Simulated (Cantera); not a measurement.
Source: NASA polynomial tables (part measured, part estimated), evaluated in Cantera. Values are per mole of reaction as written; species without (g) are pure solids or liquids, kept so even where they would boil at 1 bar.

6 SrO + 2 NH3(g) → N2(g) + 3 H2O2(g) + 6 Sr, with ΔH° = 3235.2 kJ and ΔS° = 506.3 J/K at 300 K.

Problem. How far is the shortcut ΔG° ≈ ΔH°(300 K) − T·ΔS°(300 K) from the full temperature-dependent value at 423, 623, 823, 1023, 1223, 1423, 1623, 1823, 2023 K?

Solution. 
| T (K) | shortcut (kJ) | full (kJ) | difference (kJ) | difference in log10 K | condensed phases |
|---|---|---|---|---|---|
| 423 | 3021.0 | 3021.7 | -0.7 | 0.08 | SrO(s), Sr(s) |
| 623 | 2919.8 | 2923.9 | -4.2 | 0.35 | SrO(s), Sr(s) |
| 823 | 2818.5 | 2828.5 | -10.0 | 0.64 | SrO(s), Sr(s) |
| 1023 | 2717.2 | 2733.8 | -16.6 | 0.85 | SrO(s), Sr(s) |
| 1223 | 2616.0 | 2632.1 | -16.1 | 0.69 | SrO(s), Sr(l) |
| 1423 | 2514.7 | 2529.9 | -15.2 | 0.56 | SrO(s), Sr(l) |
| 1623 | 2413.5 | 2428.5 | -15.0 | 0.48 | SrO(s), Sr(l) |
| 1823 | 2312.2 | 2327.7 | -15.5 | 0.44 | SrO(s), Sr(l) |
| 2023 | 2210.9 | 2227.8 | -16.9 | 0.44 | SrO(s), Sr(l) |
The shortcut ignores heat capacities and the phase changes listed.
